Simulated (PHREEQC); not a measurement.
2 g of hydrous ferric oxide (600 m²/g; 0.2 weak and 0.005 strong sites per Fe, Dzombak-Morel constants, diffuse double layer) in 1 kg of water with 0.1 mol/kgw of an inert sodium salt and 7.8e-05 mol/kgw Na2HAsO4 and 5.4e-06 mol/kgw NiCl2, at 25 °C; the pH is set by adding NaOH or the inert anion's acid. Oxygen is held at 0.21 atm. No CO2 enters from the air. Nothing may precipitate in this run.

Base run: PHREEQC, ion-association model, wateq4f.dat. Each further column changes one thing. The table gives Ni sorbed (%).

| pH | base | no electrostatic term (-no_edl) | background salt from 0.1 to 0.01 mol/kgw | oxide from 2 to 10 g/kgw | 0.017 mol/kgw NaAsO2 added |
|---|---|---|---|---|---|
| 3 | 0.0 | 0.0 | 0.0 | 0.0 | 0.0 |
| 3.5 | 0.0 | 0.0 | 0.0 | 0.0 | 0.0 |
| 4 | 0.0 | 0.1 | 0.1 | ? | 0.0 |
| 5 | 3.1 | 5.0 | 3.3 | 13.4 | 4.5 |
| 5.5 | 19.6 | 33.8 | 20.7 | 54.1 | ? |
| 6 | 64.5 | ? | 67.2 | ? | 81.2 |
| 6.5 | 93.2 | 97.7 | ? | 98.5 | 97.5 |
| 7 | 99.1 | 99.7 | 99.3 | 99.8 | 99.7 |
| 8 | 100.0 | 100.0 | 100.0 | 100.0 | 100.0 |
| 8.5 | 100.0 | 100.0 | 100.0 | 100.0 | 100.0 |
| 9 | 100.0 | 100.0 | 100.0 | 100.0 | 100.0 |

Q: Some entries are withheld; supply them.

A: 
- 4, oxide from 2 to 10 g/kgw: 0.2
- 5.5, 0.017 mol/kgw NaAsO2 added: 31.6
- 6, no electrostatic term (-no_edl): 82.8
- 6, oxide from 2 to 10 g/kgw: 89.8
- 6.5, background salt from 0.1 to 0.01 mol/kgw: 94.5

The database has no arsenate complexes of Ni. The oxide is taken as insoluble; below pH 4 it would dissolve.
